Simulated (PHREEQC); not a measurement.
PHREEQC input (ion-association model, wateq4f.dat):

```
SOLUTION 1
  temp 89
  units mol/kgw
  pH 7 charge
  B 0.0491
  F 0.16
  Cu(2) 0.02
  S(6) 0.1
END
```

Output (species under 1e-12 mol/kgw left out):

```
Initial solution 1.

-----------------------------Solution composition------------------------------

	Elements           Molality       Moles

	B                 4.910e-02   4.910e-02
	Cu(2)             2.000e-02   2.000e-02
	F                 1.600e-01   1.600e-01
	S(6)              1.000e-01   1.000e-01

----------------------------Description of solution----------------------------

                                       pH  =   1.097      Charge balance
                                       pe  =   4.000
                        Activity of water  =   0.995
                 Ionic strength (mol/kgw)  =   1.603e-01
                       Mass of water (kg)  =   1.000e+00
                 Total alkalinity (eq/kg)  =  -3.200e-01
                       Temperature (°C)  =  89.00
                  Electrical balance (eq)  =  -3.974e-10
 Percent error, 100*(Cat-|An|)/(Cat+|An|)  =  -0.00
                               Iterations  =  11
                                  Total H  = 1.112847e+02
                                  Total O  = 5.595601e+01

----------------------------Distribution of species----------------------------

                                               Log       Log       Log    mole V
   Species          Molality    Activity  Molality  Activity     Gamma  cm³/mol

   H+              1.018e-01   7.992e-02    -0.992    -1.097    -0.105      0.00
   OH-             6.393e-12   4.440e-12   -11.194   -11.353    -0.158     (0)
   H2O             5.551e+01   9.949e-01     1.744    -0.002     0.000     18.65
B             4.910e-02
   BF4-            3.130e-02   2.095e-02    -1.505    -1.679    -0.174     (0)
   H3BO3           1.568e-02   1.626e-02    -1.805    -1.789     0.016     (0)
   BF3OH-          1.486e-03   9.947e-04    -2.828    -3.002    -0.174     (0)
   BF2(OH)2-       6.416e-04   4.294e-04    -3.193    -3.367    -0.174     (0)
   BF(OH)3-        1.158e-06   7.754e-07    -5.936    -6.111    -0.174     (0)
   H2BO3-          4.577e-10   3.064e-10    -9.339    -9.514    -0.174     (0)
Cu(2)         2.000e-02
   Cu+2            1.757e-02   5.372e-03    -1.755    -2.270    -0.515     (0)
   CuSO4           2.419e-03   2.510e-03    -2.616    -2.600     0.016     (0)
   CuF+            1.504e-05   1.093e-05    -4.823    -4.961    -0.139     (0)
   CuOH+           9.475e-10   6.687e-10    -9.023    -9.175    -0.151     (0)
   Cu2(OH)2+2      1.315e-10   3.660e-11    -9.881   -10.436    -0.555     (0)
F             1.600e-01
   BF4-            3.130e-02   2.095e-02    -1.505    -1.679    -0.174     (0)
   HF              2.859e-02   2.967e-02    -1.544    -1.528     0.016     (0)
   BF3OH-          1.486e-03   9.947e-04    -2.828    -3.002    -0.174     (0)
   BF2(OH)2-       6.416e-04   4.294e-04    -3.193    -3.367    -0.174     (0)
   H2F2            1.716e-04   1.780e-04    -3.766    -3.749     0.016     (0)
   F-              9.929e-05   6.896e-05    -4.003    -4.161    -0.158     (0)
   CuF+            1.504e-05   1.093e-05    -4.823    -4.961    -0.139     (0)
   HF2-            1.223e-05   8.497e-06    -4.912    -5.071    -0.158     (0)
   BF(OH)3-        1.158e-06   7.754e-07    -5.936    -6.111    -0.174     (0)
S(6)          1.000e-01
   HSO4-           9.177e-02   6.573e-02    -1.037    -1.182    -0.145     (0)
   SO4-2           5.811e-03   1.591e-03    -2.236    -2.798    -0.563     (0)
   CuSO4           2.419e-03   2.510e-03    -2.616    -2.600     0.016     (0)

------------------------------Saturation indices-------------------------------

  Phase               SI** log IAP   log K(362 K,   1 atm)

  Antlerite       -13.52     -5.23    8.29  Cu3(OH)4SO4
  Brochantite     -20.65     -5.31   15.34  Cu4(OH)6SO4
  Chalcanthite     -2.63     -5.08   -2.45  CuSO4:5H2O
  Cu(OH)2          -6.74     -0.08    6.66  Cu(OH)2
  CuF2             -8.25    -10.59   -2.35  CuF2
  CuF2:2H2O        -5.57    -10.60   -5.02  CuF2:2H2O
  CuOCuSO4        -12.07     -5.15    6.92  CuO:CuSO4
  CuSO4            -5.73     -5.07    0.66  CuSO4
  H2(g)           -10.19    -13.57   -3.38  H2
  H2O(g)           -0.15     -0.00    0.15  H2O
  Langite         -16.97     -5.31   11.66  Cu4(OH)6SO4:H2O
  O2(g)           -45.12    -48.23   -3.11  O2
  Tenorite         -5.72     -0.08    5.65  CuO

**For a gas, SI = log10(fugacity). Fugacity = pressure * phi / 1 atm.
  For ideal gases, phi = 1.
```

This is a speciation only: nothing precipitates in the calculation. Complexes and solids missing from the database can't appear. Constants without temperature data keep their 25 °C values here. Real BF4- forms and hydrolyses slowly; the run takes it at equilibrium. Rows of some solids may be left out of the saturation table. The pe isn't typed and stays at its default of 4, so the indices of metals, sulfur and redox gases mean little. Solids whose constants lack an enthalpy keep their 25 °C log K in the table.
